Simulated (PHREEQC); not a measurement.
30 mol of Barite (BaSO4) is brought to equilibrium with 1 kg of water holding 0.9 mol KCl, with rising amounts of SrBr2, at 25 °C. CO2 from the air is kept out. The run lets Barite, Arcanite, Celestite, Misenite, Sylvite precipitate or redissolve, and no other solid.

Base run: PHREEQC, Pitzer model, pitzer.dat. Each further column changes one thing. The table gives dissolved Ba (mol/kgw).

| SrBr2 added (mol) | base | temperature from 25 to 30 °C |
|---|---|---|
| 0 | 0.000106 | 0.000113 |
| 0.25 | 0.000187 | 0.000223 |
| 0.5 | 0.000375 | 0.000450 |
| 0.75 | 0.000584 | 0.000701 |
| 1 | 0.000824 | 0.000989 |
| 1.25 | 0.00111 | 0.00133 |
| 1.5 | 0.00144 | 0.00173 |
